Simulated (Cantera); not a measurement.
An isothermal, constant-pressure homogeneous reactor starts with C2H6 : O2 : N2 = 0.015 : 0.02 : 1 (molar parts), at 1498 K and 500000 Pa.

Cantera simulation using GRI-Mech 3.0 (53 species, 325 reactions); the numbers are that mechanism's predictions, not measurements. The temperature is held fixed by assumption; the heat of reaction is taken as removed at once.

One state of this run: x C2H6 = 2.93e-7; x O2 = <1e-12; x NO = 4.64e-10; x O = <1e-12; x H2O = 0.0133. x: mole fraction; the columns are a selection and need not sum to one.

Q: Which value of t (s) does it belong to?
(A) 0.0965
(B) 0.0143
(C) 4.43
(D) 1.00e-6

A: C, 4.43
